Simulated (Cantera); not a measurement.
Input: 1 mol Si3N4, 51 mol HCl, a varied amount of N2, 0.28 mol H2O, held at 0.0430 bar.

Cantera equilibrium calculation (NASA polynomials, part measured and part estimated; ideal gas, pure solids and liquids). Candidate condensed phases: H2O, NH4Cl, Si, SiO2, Si2N2O, Si3N4; 47 gas species. Mutual solubility and eutectic melting of coexisting phases are not modelled. The tables' values for SiCl3 are old estimates. The tables hold silica as quartz up to 1696 K and as liquid above; real silica turns to tridymite and cristobalite and melts near 1996 K. Equilibrium is a limit: real reactors are often held back by kinetics, nucleation or transport.

What condenses at these points (T in °C, n(N2) in mol): (1225, 13); (1225, 3.2); (1375, 41); (1675, 3.2); (1075, 50); (1750, 31); (1150, 41)?


| T (°C) | n(N2) in mol | condensed phases | Si condensed (%) |
|---|---|---|---|
| 1225 | 13 | SiO2 + Si2N2O | 7.5 |
| 1225 | 3.2 | SiO2 | 4.4 |
| 1375 | 41 | gas only | 0.0 |
| 1675 | 3.2 | gas only | 0.0 |
| 1075 | 50 | Si2N2O | 18.7 |
| 1750 | 31 | gas only | 0.0 |
| 1150 | 41 | Si2N2O | 18.6 |
